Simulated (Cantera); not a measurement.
Cantera with NASA thermochemical tables; ideal gases at 1 bar, condensed phases pure. Values are per mole of reaction as written; species without (g) are pure solids or liquids, kept so even where they would boil at 1 bar. NbO: taken at fixed stoichiometry.

Problem. Between 300 and 2125 K, where is each reaction favourable under standard conditions?
- Nb + O(g) → NbO
- NbO2(g) + 2 N2O(g) → 4 NO(g) + Nb
- NbO2(g) + N2O(g) → NbO + 2 NO(g)

Solution. 
- Nb + O(g) → NbO: ΔG° is -623 kJ at 300 K and -346 kJ at 2125 K; it stays negative (K > 1). ΔH° is -663 kJ and ΔS° -149 J/K at 2125 K.
- NbO2(g) + 2 N2O(g) → 4 NO(g) + Nb: ΔG° is 352 kJ at 300 K and 36 kJ at 2125 K; it stays positive (K < 1). ΔH° is 403 kJ and ΔS° 173 J/K at 2125 K.
- NbO2(g) + N2O(g) → NbO + 2 NO(g): ΔG° is -111 kJ at 300 K and -91 kJ at 2125 K; it stays negative (K > 1). ΔH° is -98 kJ and ΔS° -3 J/K at 2125 K.
